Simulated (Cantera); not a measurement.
An isothermal, constant-pressure homogeneous reactor starts with C2H4 : O2 : N2 = 0.0039 : 0.0024 : 1 (molar parts), at 1550 K and 17.8 atm.

Detailed kinetics in Cantera: GRI-Mech 3.0 (53 species, 325 reactions). GRI-Mech 3.0 was tuned for natural gas; its chemistry of ethylene as a main component is partial and can be far from experiment. GRI-Mech 3.0 stops at C3 and has no aromatics, soot or wall deposition, so with more carbon than oxygen in the feed, carbon stays in small species such as C2H2 where larger ones or solid carbon would form. The pressure lies above the range GRI-Mech 3.0 was tuned for (to about 10 atm).

Q: Predict: x(C2H4) at 4.00 s; x(CO) at 4.00 s; x(CO2) at 4.00 s.

A: 
```
Property                                              Value
-----------------  ----------------------------------------
x(C2H4) at 4.00 s   2.61e-5 (gas-phase equilibrium 6.08e-7)
x(CO) at 4.00 s     0.00324 (gas-phase equilibrium 0.00474)
x(CO2) at 4.00 s   0.000271 (gas-phase equilibrium 9.72e-9)
```
